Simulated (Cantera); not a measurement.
## Stirred combustor or abatement burner

A perfectly stirred reactor is fed with C2H4 : O2 : N2 = 1 : 3.33 : 12.5 (molar parts), at 7500 Torr; it is adiabatic with a 550 K inlet, and is followed from long to short residence time, starting on the burning branch (τ in s: 0.38, 0.16, 0.066, 0.028, 0.012, 0.0048, 0.002, 0.00085, 0.00035, 0.00015, 6.2e-05, 2.6e-05).

Model: GRI-Mech 3.0 (53 species, 325 reactions), integrated in Cantera. GRI-Mech 3.0 was tuned for natural gas; its chemistry of ethylene as a main component is partial and can be far from experiment.

| τ (s) | T (K) | x C2H4 | x O2 | x HCN | x CH2O | x CO2 | x CH4 |
|---|---|---|---|---|---|---|---|
| 0.38 | 2480 | 3.15e-8 | 0.0197 | 1.40e-8 | 4.32e-9 | 0.110 | 1.49e-9 |
| 0.16 | 2480 | 7.47e-8 | 0.0198 | 3.23e-8 | 1.02e-8 | 0.110 | 3.51e-9 |
| 0.066 | 2480 | 1.80e-7 | 0.0200 | 7.41e-8 | 2.46e-8 | 0.110 | 8.44e-9 |
| 0.028 | 2481 | 4.19e-7 | 0.0203 | 1.56e-7 | 5.75e-8 | 0.110 | 1.95e-8 |
| 0.012 | 2481 | 9.57e-7 | 0.0208 | 2.98e-7 | 1.32e-7 | 0.109 | 4.39e-8 |
| 0.0048 | 2479 | 2.30e-6 | 0.0217 | 5.22e-7 | 3.22e-7 | 0.109 | 1.03e-7 |
| 0.0020 | 2472 | 5.20e-6 | 0.0227 | 7.80e-7 | 7.30e-7 | 0.108 | 2.22e-7 |
| 0.00085 | 2456 | 1.11e-5 | 0.0240 | 1.03e-6 | 1.55e-6 | 0.106 | 4.39e-7 |
| 0.00035 | 2424 | 2.30e-5 | 0.0259 | 1.24e-6 | 3.17e-6 | 0.102 | 8.22e-7 |
| 0.00015 | 2375 | 4.40e-5 | 0.0285 | 1.39e-6 | 5.97e-6 | 0.0971 | 1.46e-6 |
| 6.2e-5 | 2306 | 8.57e-5 | 0.0321 | 1.60e-6 | 1.14e-5 | 0.0900 | 2.87e-6 |
| 2.6e-5 | 2219 | 0.000172 | 0.0368 | 1.98e-6 | 2.23e-5 | 0.0812 | 6.74e-6 |
x: mole fraction; the columns are a selection and need not sum to one.
